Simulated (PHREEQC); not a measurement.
Predominance of Mn at 25 °C: total Mn 0.0002 mol/kgw, in an inert sodium salt; pH is set by adding NaOH or an inert acid, and the ionic strength runs from 0.0021 to 0.53 mol/kgw over the map. No CO2 enters from the air. The second axis is log10 of total C(4) in mol/kgw; Mn is present as Mn(2), closed to oxygen. Solids allowed: Rhodochrosite, Pyrochroite. Others were left out.  Each point names the form that holds most of the Mn.

The numbers come from PHREEQC with the ion-association model, wateq4f.dat.

Task: At log total C(4) = -5.5, how does the predominant form change with pH (grid from 1 to 13, step 1)?

Result: Mn+2 at pH 1 to 9; Pyrochroite (solid) at pH 10 to 13.

Task: At log total C(4) = -4, how does the predominant form change with pH (grid from 1 to 13, step 1)?

Result: Mn+2 at pH 1 to 9; Rhodochrosite (solid) at pH 10; Pyrochroite (solid) at pH 11 to 13.

Phases and species missing from the database can't appear, and slow reactions may keep a real system off this map.
